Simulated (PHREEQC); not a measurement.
PHREEQC input (ion-association model, phreeqc.dat):

```
SOLUTION 1
  temp 25
  units mmol/kgw
  pH 7 charge
  Ca 0.42
END
```

Output (species under 1e-10 mol/kgw left out):

```
Initial solution 1.

-----------------------------Solution composition------------------------------

	Elements           Molality       Moles

	Ca                4.200e-04   4.200e-04

----------------------------Description of solution----------------------------

                                       pH  =  10.899      Charge balance
                                       pe  =   4.000
    Specific Conductance (µS/cm,  25°C)  = 207
                        Density (g/cm³)  =   0.99708
                               Volume (L)  =   1.00295
                        Activity of water  =   1.000
                 Ionic strength (mol/kgw)  =   1.250e-03
                       Mass of water (kg)  =   1.000e+00
                 Total alkalinity (eq/kg)  =   8.400e-04
                       Temperature (°C)  =  25.00
                  Electrical balance (eq)  =  -5.905e-14
 Percent error, 100*(Cat-|An|)/(Cat+|An|)  =  -0.00
                               Iterations  =   9
                                  Total H  = 1.110133e+02
                                  Total O  = 5.550706e+01

----------------------------Distribution of species----------------------------

                                               Log       Log       Log    mole V
   Species          Molality    Activity  Molality  Activity     Gamma  cm³/mol

   OH-             8.351e-04   8.025e-04    -3.078    -3.096    -0.017     -4.10
   H2O             5.551e+01   1.000e+00     1.744    -0.000     0.000     18.07
Ca            4.200e-04
   Ca+2            4.151e-04   3.550e-04    -3.382    -3.450    -0.068    -18.13
   CaOH+           4.860e-06   4.671e-06    -5.313    -5.331    -0.017     (0)

------------------------------Saturation indices-------------------------------

  Phase               SI** log IAP   log K(298 K,   1 atm)

  H2(g)           -29.85    -32.95   -3.10  H2
  H2O(g)           -1.50     -0.00    1.50  H2O
  O2(g)           -23.59    -26.48   -2.89  O2

**For a gas, SI = log10(fugacity). Fugacity = pressure * phi / 1 atm.
  For ideal gases, phi = 1.
```

This is a speciation only: nothing precipitates in the calculation. Complexes and solids missing from the database can't appear. Rows of some solids may be left out of the saturation table. The pe isn't typed and stays at its default of 4, so the indices of metals, sulfur and redox gases mean little.
